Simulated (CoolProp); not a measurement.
The fluid at 392.26 K and 0.0103 MPa expands adiabatically to 0.00101 MPa with isentropic efficiency 0.85. The same conditions are run with several fluids, on thermodynamics alone (safety and materials aside).

Model: reference Helmholtz-energy equation of state of each fluid (octamethylcyclotetrasiloxane (D4): Thol 2015; ethanol: Schroeder 2014; R1123: Akasaka 2020; R115: Lemmon 2016; n-butane: Bücker 2006), in CoolProp.

Task: Rank octamethylcyclotetrasiloxane (D4), ethanol, R1123, R115, n-butane by work (kJ/kg), highest first.

Result: ethanol (123), n-butane (102), R1123 (69.4), R115 (38.6), octamethylcyclotetrasiloxane (D4) (21.1)

| fluid | final temperature (K) | final density (kg/m³) |
|---|---|---|
| octamethylcyclotetrasiloxane (D4) | 378.0 | 0.0954 |
| ethanol | 315.3 | 0.0178 |
| R1123 | 317.8 | 0.0314 |
| R115 | 344.0 | 0.0545 |
| n-butane | 341.1 | 0.0207 |
